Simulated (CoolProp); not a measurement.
Vapour pressure (bar) of CF3OCH3 (HFE-143m): the reference equation beside estimates from Tc = 377.9 K, pc = 36.45 bar, ω = 0.289. Clausius-Clapeyron is anchored at 293 K with a constant enthalpy of vaporisation of 18.24 kJ/mol.

The numbers come from the reference Helmholtz-energy equation of state, Akasaka 2012 in CoolProp.

```json
[
 {"T (K)": "293", "reference": "4.926", "Lee-Kesler": "4.968", "Clausius-Clapeyron": "4.926", "van der Waals": "12.07", "Redlich-Kwong": "7.141", "Soave-Redlich-Kwong": "4.979", "Peng-Robinson": "4.922"},
 {"T (K)": "295.8", "reference": "5.358", "Lee-Kesler": "5.405", "Clausius-Clapeyron": "5.288", "van der Waals": "12.62", "Redlich-Kwong": "7.658", "Soave-Redlich-Kwong": "5.421", "Peng-Robinson": "5.355"},
 {"T (K)": "298.6", "reference": "5.819", "Lee-Kesler": "5.869", "Clausius-Clapeyron": "5.668", "van der Waals": "13.19", "Redlich-Kwong": "8.200", "Soave-Redlich-Kwong": "5.891", "Peng-Robinson": "5.818"},
 {"T (K)": "301.5", "reference": "6.327", "Lee-Kesler": "6.381", "Clausius-Clapeyron": "6.083", "van der Waals": "?", "Redlich-Kwong": "8.790", "Soave-Redlich-Kwong": "?", "Peng-Robinson": "6.328"},
 {"T (K)": "304.3", "reference": "6.848", "Lee-Kesler": "6.906", "Clausius-Clapeyron": "6.505", "van der Waals": "14.40", "Redlich-Kwong": "9.385", "Soave-Redlich-Kwong": "6.942", "Peng-Robinson": "6.851"},
 {"T (K)": "307.1", "reference": "7.401", "Lee-Kesler": "7.462", "Clausius-Clapeyron": "6.946", "van der Waals": "15.02", "Redlich-Kwong": "10.01", "Soave-Redlich-Kwong": "7.507", "Peng-Robinson": "7.407"},
 {"T (K)": "309.9", "reference": "7.986", "Lee-Kesler": "8.050", "Clausius-Clapeyron": "7.410", "van der Waals": "15.65", "Redlich-Kwong": "10.66", "Soave-Redlich-Kwong": "8.105", "Peng-Robinson": "7.997"},
 {"T (K)": "312.7", "reference": "8.606", "Lee-Kesler": "8.672", "Clausius-Clapeyron": "7.894", "van der Waals": "16.30", "Redlich-Kwong": "11.34", "Soave-Redlich-Kwong": "8.738", "Peng-Robinson": "8.621"},
 {"T (K)": "315.6", "reference": "9.284", "Lee-Kesler": "9.354", "Clausius-Clapeyron": "8.420", "van der Waals": "16.99", "Redlich-Kwong": "12.07", "Soave-Redlich-Kwong": "9.432", "Peng-Robinson": "9.305"},
 {"T (K)": "318.4", "reference": "9.976", "Lee-Kesler": "?", "Clausius-Clapeyron": "8.951", "van der Waals": "17.68", "Redlich-Kwong": "12.81", "Soave-Redlich-Kwong": "10.14", "Peng-Robinson": "10.00"},
 {"T (K)": "321.2", "reference": "10.71", "Lee-Kesler": "10.78", "Clausius-Clapeyron": "9.505", "van der Waals": "18.38", "Redlich-Kwong": "13.58", "Soave-Redlich-Kwong": "10.89", "Peng-Robinson": "10.74"},
 {"T (K)": "324", "reference": "11.48", "Lee-Kesler": "11.55", "Clausius-Clapeyron": "?", "van der Waals": "19.10", "Redlich-Kwong": "14.38", "Soave-Redlich-Kwong": "11.67", "Peng-Robinson": "?"},
 {"T (K)": "326.8", "reference": "12.29", "Lee-Kesler": "12.36", "Clausius-Clapeyron": "10.69", "van der Waals": "19.84", "Redlich-Kwong": "15.21", "Soave-Redlich-Kwong": "12.50", "Peng-Robinson": "12.34"},
 {"T (K)": "329.7", "reference": "13.17", "Lee-Kesler": "13.25", "Clausius-Clapeyron": "11.33", "van der Waals": "20.62", "Redlich-Kwong": "16.10", "Soave-Redlich-Kwong": "13.40", "Peng-Robinson": "13.23"},
 {"T (K)": "332.5", "reference": "14.07", "Lee-Kesler": "14.14", "Clausius-Clapeyron": "11.99", "van der Waals": "21.39", "Redlich-Kwong": "17.00", "Soave-Redlich-Kwong": "14.32", "Peng-Robinson": "14.14"}
]
```

Complete the blanks.


- 301.5, van der Waals: 13.80
- 301.5, Soave-Redlich-Kwong: 6.409
- 318.4, Lee-Kesler: 10.05
- 324, Clausius-Clapeyron: 10.08
- 324, Peng-Robinson: 11.52

Absolute difference from the reference over all 15 rows, mean and median: Lee-Kesler 0.7 and 0.8 %, Clausius-Clapeyron 7.9 and 8.3 %, van der Waals 92.8 and 89.4 %, Redlich-Kwong 32.2 and 31.8 %, Soave-Redlich-Kwong 1.5 and 1.5 %, Peng-Robinson 0.2 and 0.2 %.
